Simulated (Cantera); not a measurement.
Predominance diagram of Fe at 1277 °C against the partial pressures of O₂ and SO₂ (log10, bar). Source: NASA polynomial tables (part measured, part estimated), evaluated in Cantera. Candidates: Fe(γ), FeO(s), FeS(l), Fe₂O₃(s), Fe₃O₄(s). Only these pure phases compete in this equilibrium. FeO, FeS: taken at fixed stoichiometry.

Question: Which phase is stable at these pairs, and which metal-bearing vapour leads over it? (-10, -4.5); (-0.8, -0.4); (-10, -7.2); (-9.2, -7.2); (-0.8, -1.8); (-6.9, -10); (-5.4, -3.1)

Answer: 
```json
[
 {"log p(O₂)": "-10", "log p(SO₂)": "-4.5", "phase": "FeO(s)", "chief vapour": "Fe", "log p (bar)": "-7.2"},
 {"log p(O₂)": "-0.8", "log p(SO₂)": "-0.4", "phase": "Fe₂O₃(s)", "chief vapour": "FeO", "log p (bar)": "-10.2"},
 {"log p(O₂)": "-10", "log p(SO₂)": "-7.2", "phase": "FeO(s)", "chief vapour": "Fe", "log p (bar)": "-7.2"},
 {"log p(O₂)": "-9.2", "log p(SO₂)": "-7.2", "phase": "FeO(s)", "chief vapour": "Fe", "log p (bar)": "-7.6"},
 {"log p(O₂)": "-0.8", "log p(SO₂)": "-1.8", "phase": "Fe₂O₃(s)", "chief vapour": "FeO", "log p (bar)": "-10.2"},
 {"log p(O₂)": "-6.9", "log p(SO₂)": "-10", "phase": "Fe₃O₄(s)", "chief vapour": "Fe", "log p (bar)": "-8.8"},
 {"log p(O₂)": "-5.4", "log p(SO₂)": "-3.1", "phase": "Fe₃O₄(s)", "chief vapour": "FeO", "log p (bar)": "-9.4"}
]
```
